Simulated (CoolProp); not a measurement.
A single-stage vapour-compression cycle with the fluid: evaporating at 229.15 K (dew point), condensing at 291.15 K (bubble point), superheat 8 K, subcooling 5 K, compressor efficiency 0.9, no pressure losses. The same conditions are run with several fluids, on thermodynamics alone (safety and materials aside).

Values from CoolProp's reference Helmholtz-energy equation of state of each fluid (n-butane: Bücker 2006; CH2F2 (R32): Tillner-Roth 1997; CH3F (R41): Lemmon 2006; R22: Kamei 1995; 1-butene: Lemmon 2005; R152A: Outcalt 1996).

Q: Rank n-butane, CH2F2 (R32), CH3F (R41), R22, 1-butene, R152A by cooling COP, highest first.

A: 1-butene (2.74), n-butane (2.72), R152A (2.69), R22 (2.63), CH2F2 (R32) (2.52), CH3F (R41) (2.30)

| fluid | pressure ratio | discharge temperature (K) | refrigerating effect (kJ/kg) | volumetric capacity (kJ/m³) |
|---|---|---|---|---|
| n-butane | 14.5 | 311.5 | 305 | 122 |
| CH2F2 (R32) | 9.46 | 381.1 | 284 | 1160 |
| CH3F (R41) | 6.56 | 374.3 | 307 | 2900 |
| R22 | 9.88 | 350.7 | 176 | 690 |
| 1-butene | 13.6 | 321.4 | 314 | 159 |
| R152A | 12.6 | 341.3 | 260 | 339 |
